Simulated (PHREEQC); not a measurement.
## Sulfide liquor: speciation

Consider water at 40 °C with 5.1 mmol/kgw NaHS, 0.97 mmol/kgw NaHCO3 and 1.2 mmol/kgw MnCl2. Closed to the air; pH follows from the charge balance.

Computed with PHREEQC (ion-association model, wateq4f.dat).

### Question
Give the saturation index SI = log(IAP/K) of Nahcolite (NaHCO3), MnS(Green) (MnS), Rhodochrosite (MnCO3), before anything precipitates. Which could form?

### Answer
Nahcolite -5.04; MnS(Green) -1.09; Rhodochrosite +2.62. Supersaturated: Rhodochrosite. (pH 8.06.)

Away from 25 °C the constants follow the database's enthalpies or fits; those with neither stay at their 25 °C values.

A positive SI says that a solid can form, not how fast.
